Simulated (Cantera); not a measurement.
Charge: 1 mol SiO₂, a varied amount of N₂, equilibrated at 1.33 mbar.

Cantera equilibrium calculation (NASA polynomials, part measured and part estimated; ideal gas, pure solids and liquids). Candidate condensed phases: Si, SiO₂, Si₂N₂O, Si₃N₄; 16 gas species. The tables hold silica as quartz up to 1696 K and as liquid above; real silica turns to tridymite and cristobalite and melts near 1996 K. Equilibrium is a limit: real reactors are often held back by kinetics, nucleation or transport.

Task: What condenses at these points (T in K, n(N₂) in mol): (2575, 0.011); (2675, 3.1); (2275, 3.1); (2375, 0.033); (1975, 1)?

Result: 
```
T (K)  n(N₂) in mol  condensed phases  Si condensed (%)
-----  ------------  ----------------  ----------------
2575          0.011          gas only               0.0
2675            3.1          gas only               0.0
2275            3.1          gas only               0.0
2375          0.033          gas only               0.0
1975              1              SiO₂              99.4
```
